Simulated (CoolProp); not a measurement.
A single-stage vapour-compression cycle with the fluid: evaporating at 320.15 K (dew point), condensing at 389.15 K (bubble point), superheat 5 K, subcooling 2 K, compressor efficiency 0.85, no pressure losses. The same conditions are run with several fluids, on thermodynamics alone (safety and materials aside).

Computed with CoolProp (reference Helmholtz-energy equation of state of each fluid (the fluoroketone C6F12O (FK-5-1-12): McLinden 2015; benzene: Thol 2012; dimethyl carbonate: Zhou 2011; R1234ze(Z): Akasaka 2019; vinyl chloride: Thol 2022; n-heptane: Span 2003)).

Rank the fluoroketone C6F12O (FK-5-1-12), benzene, dimethyl carbonate, R1234ze(Z), vinyl chloride, n-heptane by cooling COP, highest first.

benzene (3.20), dimethyl carbonate (3.17), vinyl chloride (2.73), n-heptane (2.71), R1234ze(Z) (2.42), the fluoroketone C6F12O (FK-5-1-12) (1.02)

| fluid | pressure ratio | discharge temperature (K) | refrigerating effect (kJ/kg) | volumetric capacity (kJ/m³) |
|---|---|---|---|---|
| the fluoroketone C6F12O (FK-5-1-12) | 6.90 | 389.1 | 14.9 | 175 |
| benzene | 8.44 | 401.3 | 296 | 279 |
| dimethyl carbonate | 10.6 | 395.1 | 281 | 193 |
| R1234ze(Z) | 5.24 | 395.3 | 96.8 | 1640 |
| vinyl chloride | 4.26 | 421.7 | 189 | 3550 |
| n-heptane | 9.93 | 389.1 | 194 | 122 |

The compression ends wet for: the fluoroketone C6F12O (FK-5-1-12); n-heptane.
